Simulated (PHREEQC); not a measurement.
Part of a PHREEQC output (ion-association model, wateq4f.dat) (species under 1e-09 mol/kgw left out):

```
Initial solution 1.

-----------------------------Solution composition------------------------------

	Elements           Molality       Moles

	Cl                1.700e-04   1.700e-04
	Cu(2)             1.900e-01   1.900e-01
	N(5)              3.800e-01   3.800e-01

----------------------------Description of solution----------------------------

                                       pH  =   3.513      Charge balance
                                       pe  =   4.000
                        Activity of water  =   0.990
                 Ionic strength (mol/kgw)  =   5.699e-01
                       Mass of water (kg)  =   1.000e+00
                 Total alkalinity (eq/kg)  =  -1.700e-04
                       Temperature (°C)  =  68.00
                  Electrical balance (eq)  =   2.596e-16
 Percent error, 100*(Cat-|An|)/(Cat+|An|)  =   0.00
                               Iterations  =   8
                                  Total H  = 1.110131e+02
                                  Total O  = 5.664646e+01

----------------------------Distribution of species----------------------------

                                               Log       Log       Log    mole V
   Species          Molality    Activity  Molality  Activity     Gamma  cm³/mol

   H+              4.123e-04   3.072e-04    -3.385    -3.513    -0.128      0.00
   H2O             5.551e+01   9.903e-01     1.744    -0.004     0.000     18.40
Cl            1.700e-04
   Cl-             1.008e-04   6.164e-05    -3.996    -4.210    -0.214     (0)
   CuCl+           6.918e-05   4.283e-05    -4.160    -4.368    -0.208     (0)
   CuCl2           1.867e-09   2.129e-09    -8.729    -8.672     0.057     (0)
Cu(2)         1.900e-01
   Cu+2            1.897e-01   4.099e-02    -0.722    -1.387    -0.665     (0)
   Cu2(OH)2+2      1.201e-04   3.188e-05    -3.920    -4.497    -0.576     (0)
   CuCl+           6.918e-05   4.283e-05    -4.160    -4.368    -0.208     (0)
   CuOH+           2.134e-06   1.321e-06    -5.671    -5.879    -0.208     (0)
   Cu(OH)2         7.804e-09   8.898e-09    -8.108    -8.051     0.057     (0)
   CuCl2           1.867e-09   2.129e-09    -8.729    -8.672     0.057     (0)
N(5)          3.800e-01
   NO3-            3.800e-01   2.196e-01    -0.420    -0.658    -0.238     (0)

------------------------------Saturation indices-------------------------------

  Phase               SI** log IAP   log K(341 K,   1 atm)

  Atacamite        -2.07      3.54    5.61  Cu2(OH)3Cl
  Cu(OH)2          -1.60      5.63    7.23  Cu(OH)2
  Cu2(OH)3NO3      -0.55      7.09    7.64  Cu2(OH)3NO3
  H2(g)           -15.03    -18.34   -3.31  H2
  H2O(g)           -0.54     -0.00    0.54  H2O
  Melanothallite  -12.40     -9.81    2.59  CuCl2
  O2(g)           -40.50    -43.59   -3.08  O2
  Tenorite         -0.58      5.63    6.21  CuO

**For a gas, SI = log10(fugacity). Fugacity = pressure * phi / 1 atm.
  For ideal gases, phi = 1.
```

Task: What share of the Cl does its main species hold, and what mean charge does dissolved Cl carry?

Result: Cl- holds 59 % of the Cl; over all its species the charge per Cl is -0.19.

Precipitation was switched off in this run. Complexes and solids missing from the database can't appear. At this temperature some constants are extrapolated from 25 °C, and those without enthalpy data are left unchanged. Rows of some solids may be left out of the saturation table. The pe isn't typed and stays at its default of 4, so the indices of metals, sulfur and redox gases mean little. Solids whose constants lack an enthalpy keep their 25 °C log K in the table.
